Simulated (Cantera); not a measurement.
Reactions in the system B-Cl-N

Standard-state values (1 bar) from the NASA 1993 polynomials, evaluated with Cantera. Values are per mole of reaction as written; species without (g) are pure solids or liquids, kept so even where they would boil at 1 bar.

3 Cl2(g) + 2 BN ⇌ 2 BCl3(g) + N2(g)

```tsv
T (K)	ΔH° (kJ)	ΔS° (J/K)	ΔG° (kJ)	log10 K
423	-302.9	76.6	-335.2	41.40
523	-302.4	77.5	-343.0	34.25
623	-302.3	77.7	-350.7	29.41
723	-302.5	77.5	-358.5	25.90
823	-302.9	77.0	-366.2	23.24
923	-303.5	76.3	-373.9	21.16
1023	-304.3	75.4	-381.5	19.48
1123	-305.2	74.6	-389.0	18.09
1223	-306.2	73.7	-396.4	16.93
1323	-307.3	72.9	-403.7	15.94
1423	-308.4	72.0	-410.9	15.08
```

BCl3(g) + N(g) ⇌ BN + 3 Cl(g)

```
T (K)  ΔH° (kJ)  ΔS° (J/K)  ΔG° (kJ)  log10 K
-----  --------  ---------  --------  -------
423        43.7       68.0      14.9    -1.84
523        44.3       69.3       8.0    -0.80
623        45.0       70.6       1.0    -0.09
723        45.9       71.8      -6.1     0.44
823        46.8       73.0     -13.3     0.85
923        47.7       74.1     -20.7     1.17
1023       48.7       75.2     -28.1     1.44
1123       49.8       76.2     -35.7     1.66
1223       50.9       77.1     -43.4     1.85
1323       52.0       77.9     -51.1     2.02
1423       53.1       78.7     -59.0     2.16
```

2 BCl3(g) + N2(g) ⇌ 6 Cl(g) + 2 BN

```csv
T (K),ΔH° (kJ),ΔS° (J/K),ΔG° (kJ),log10 K
423,1034.3,255.4,926.2,-114.37
523,1036.6,260.4,900.4,-89.93
623,1039.3,265.1,874.2,-73.29
723,1042.1,269.2,847.4,-61.22
823,1044.9,272.9,820.3,-52.06
923,1047.8,276.2,792.9,-44.87
1023,1050.8,279.2,765.1,-39.06
1123,1053.8,282.0,737.0,-34.28
1223,1056.7,284.6,708.7,-30.27
1323,1059.7,286.9,680.1,-26.85
1423,1062.6,289.1,651.3,-23.91
```
